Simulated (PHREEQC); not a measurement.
7 g of hydrous ferric oxide (600 m²/g; 0.2 weak and 0.005 strong sites per Fe, Dzombak-Morel constants, diffuse double layer) in 1 kg of water with 0.01 mol/kgw of an inert sodium salt and 0.0023 mol/kgw Na2HAsO4, 0.001 mol/kgw NaAsO2 and 0.002 mol/kgw PbCl2, at 25 °C; the pH is set by adding NaOH or the inert anion's acid. The system is closed to oxygen. The system is closed to CO2. Nothing may precipitate in this run.

The series has 17 steps of pH, from 4 to 12.

Model: ion-association model, wateq4f.dat, run in PHREEQC.

Question: Near which pH is half of the As sorbed, and on which side is more sorbed?

Answer: Near pH 11.3, with more sorbed at lower pH.

Question: Near which pH is half of the As sorbed, and on which side is more sorbed?

Answer: Near pH 10.3, with more sorbed at lower pH.

Question: Near which pH is half of the Pb sorbed, and on which side is more sorbed?

Answer: Near pH 4.6, with more sorbed at higher pH.

Along this series the solution becomes supersaturated in solids that the run did not let form, among them Pb(OH)2. The database has no arsenate complexes of Pb.
